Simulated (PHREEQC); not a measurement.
PHREEQC input (ion-association model, phreeqc.dat):

```
SOLUTION 1
  temp 20
  units mol/kgw
  pH 7 charge
  S(6) 0.047
  Cu(2) 0.047
  Br 0.00032
  Zn 0.00016
  Cl 0.01
END
```

Output (species under 1e-08 mol/kgw left out):

```
Initial solution 1.

-----------------------------Solution composition------------------------------

	Elements           Molality       Moles

	Br                3.200e-04   3.200e-04
	Cl                1.000e-02   1.000e-02
	Cu(2)             4.700e-02   4.700e-02
	S(6)              4.700e-02   4.700e-02
	Zn                1.600e-04   1.600e-04

----------------------------Description of solution----------------------------

                                       pH  =   2.341      Charge balance
                                       pe  =   4.000
    Specific Conductance (µS/cm,  20°C)  = 6416
                        Density (g/cm³)  =   1.00588
                               Volume (L)  =   1.00201
                        Activity of water  =   0.998
                 Ionic strength (mol/kgw)  =   1.157e-01
                       Mass of water (kg)  =   1.000e+00
                 Total alkalinity (eq/kg)  =  -1.000e-02
                       Temperature (°C)  =  20.00
                  Electrical balance (eq)  =   9.366e-11
 Percent error, 100*(Cat-|An|)/(Cat+|An|)  =   0.00
                               Iterations  =   8
                                  Total H  = 1.110224e+02
                                  Total O  = 5.569422e+01

----------------------------Distribution of species----------------------------

                                               Log       Log       Log    mole V
   Species          Molality    Activity  Molality  Activity     Gamma  cm³/mol

   H+              5.555e-03   4.558e-03    -2.255    -2.341    -0.086      0.00
   H2O             5.551e+01   9.984e-01     1.744    -0.001     0.000     18.05
Br            3.200e-04
   Br-             3.200e-04   2.378e-04    -3.495    -3.624    -0.129     24.57
Cl            1.000e-02
   Cl-             9.773e-03   7.405e-03    -2.010    -2.130    -0.120     18.18
   CuCl+           2.252e-04   1.712e-04    -3.647    -3.766    -0.119      2.35
   ZnCl+           6.596e-07   5.016e-07    -6.181    -6.300    -0.119    -19.38
   CuCl2           6.276e-07   6.445e-07    -6.202    -6.191     0.012     24.79
Cu(2)         4.700e-02
   Cu+2            2.848e-02   1.102e-02    -1.545    -1.958    -0.412    -25.90
   CuSO4           1.829e-02   1.879e-02    -1.738    -1.726     0.012     12.42
   CuCl+           2.252e-04   1.712e-04    -3.647    -3.766    -0.119      2.35
   CuCl2           6.276e-07   6.445e-07    -6.202    -6.191     0.012     24.79
   CuOH+           3.175e-08   2.414e-08    -7.498    -7.617    -0.119     (0)
S(6)          4.700e-02
   SO4-2           2.418e-02   8.648e-03    -1.617    -2.063    -0.446     14.91
   CuSO4           1.829e-02   1.879e-02    -1.738    -1.726     0.012     12.42
   HSO4-           4.445e-03   3.444e-03    -2.352    -2.463    -0.111     40.18
   ZnSO4           5.978e-05   6.139e-05    -4.223    -4.212     0.012     22.58
   Zn(SO4)2-2      1.245e-05   4.488e-06    -4.905    -5.348    -0.443    -15.56
Zn            1.600e-04
   Zn+2            8.710e-05   3.149e-05    -4.060    -4.502    -0.442    -24.33
   ZnSO4           5.978e-05   6.139e-05    -4.223    -4.212     0.012     22.58
   Zn(SO4)2-2      1.245e-05   4.488e-06    -4.905    -5.348    -0.443    -15.56
   ZnCl+           6.596e-07   5.016e-07    -6.181    -6.300    -0.119    -19.38

------------------------------Saturation indices-------------------------------

  Phase               SI** log IAP   log K(293 K,   1 atm)

  H2(g)           -12.72    -15.81   -3.09  H2
  H2O(g)           -1.63     -0.00    1.63  H2O
  O2(g)           -59.55    -62.40   -2.85  O2
  Zn(OH)2(e)      -11.32      0.18   11.50  Zn(OH)2

**For a gas, SI = log10(fugacity). Fugacity = pressure * phi / 1 atm.
  For ideal gases, phi = 1.
```

Precipitation was switched off in this run. Rows of some solids may be left out of the saturation table. The pe isn't typed and stays at its default of 4, so the indices of metals, sulfur and redox gases mean little.
